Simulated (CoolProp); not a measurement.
Values from CoolProp's reference Helmholtz-energy equation of state, Akasaka 2012.

Question: For CF3OCH3 (HFE-143m), give the phase and the Z, speed of sound (m/s), Joule-Thomson coefficient (K/MPa), isothermal compressibility (1/MPa) at 320.8 K and 7.2 MPa; 349.2 K and 7.2 MPa; 420 K and 7.2 MPa.

Answer: 
- 320.8 K and 7.2 MPa: liquid; Z 0.255, speed of sound 482, Joule-Thomson coefficient -0.0170, isothermal compressibility 0.00596
- 349.2 K and 7.2 MPa: liquid; Z 0.259, speed of sound 376, Joule-Thomson coefficient 0.285, isothermal compressibility 0.0112
- 420 K and 7.2 MPa: supercritical; Z 0.415, speed of sound 146, Joule-Thomson coefficient 5.15, isothermal compressibility 0.196
